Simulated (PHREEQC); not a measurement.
PHREEQC input (ion-association model, phreeqc.dat):

```
SOLUTION 1
  temp 90
  units mol/kgw
  pH 7 charge
  F 0.4784
  Si 0.079
  Cl 0.046
END
```

Output (species under 1e-10 mol/kgw left out):

```
Initial solution 1.

-----------------------------Solution composition------------------------------

	Elements           Molality       Moles

	Cl                4.600e-02   4.600e-02
	F                 4.784e-01   4.784e-01
	Si                7.900e-02   7.900e-02

----------------------------Description of solution----------------------------

                                       pH  =   0.849      Charge balance
                                       pe  =   4.000
    Specific Conductance (µS/cm,  90°C)  = 143801
                        Density (g/cm³)  =   0.97374
                               Volume (L)  =   1.04118
                        Activity of water  =   0.994
                 Ionic strength (mol/kgw)  =   2.545e-01
                       Mass of water (kg)  =   1.000e+00
                 Total alkalinity (eq/kg)  =  -5.244e-01
                       Temperature (°C)  =  90.00
                  Electrical balance (eq)  =  -9.878e-12
 Percent error, 100*(Cat-|An|)/(Cat+|An|)  =  -0.00
                               Iterations  =  27
                                  Total H  = 1.112973e+02
                                  Total O  = 5.554444e+01

----------------------------Distribution of species----------------------------

                                               Log       Log       Log    mole V
   Species          Molality    Activity  Molality  Activity     Gamma  cm³/mol

   H+              1.850e-01   1.417e-01    -0.733    -0.849    -0.116      0.00
   H2O             5.551e+01   9.937e-01     1.744    -0.003     0.000     18.66
Cl            4.600e-02
   Cl-             4.600e-02   3.056e-02    -1.337    -1.515    -0.178     17.63
F             4.784e-01
   SiF6-2          6.944e-02   1.608e-02    -1.158    -1.794    -0.635     44.53
   HF              6.154e-02   6.525e-02    -1.211    -1.185     0.025     14.03
   F-              1.280e-04   8.374e-05    -3.893    -4.077    -0.184     -2.45
   HF2-            3.203e-05   2.260e-05    -4.494    -4.646    -0.152     22.79
Si            7.900e-02
   SiF6-2          6.944e-02   1.608e-02    -1.158    -1.794    -0.635     44.53
   H4SiO4          9.555e-03   1.013e-02    -2.020    -1.994     0.025     49.08

------------------------------Saturation indices-------------------------------

  Phase               SI** log IAP   log K(363 K,   1 atm)

  Chalcedony        0.94     -1.99   -2.93  SiO2
  H2(g)            -9.96    -13.08   -3.12  H2
  H2O(g)           -0.17     -0.00    0.16  H2O
  O2(g)           -45.89    -49.01   -3.11  O2
  Quartz            1.21     -1.99   -3.19  SiO2
  SiO2(a)           0.28     -1.99   -2.27  SiO2

**For a gas, SI = log10(fugacity). Fugacity = pressure * phi / 1 atm.
  For ideal gases, phi = 1.
```

Precipitation was switched off in this run. Examples of supersaturated solids here: SiO2(a), Quartz (slow to form). Others may be too. Species that the database lacks are ignored. Constants without temperature data keep their 25 °C values here. SiF6-2 is the database's only silicon fluoride. Rows of some solids may be left out of the saturation table. The pe isn't typed and stays at its default of 4, so the indices of metals, sulfur and redox gases mean little. The printed conductance leaves out ions that have no diffusion coefficient in the database. Solids whose constants lack an enthalpy keep their 25 °C log K in the table.
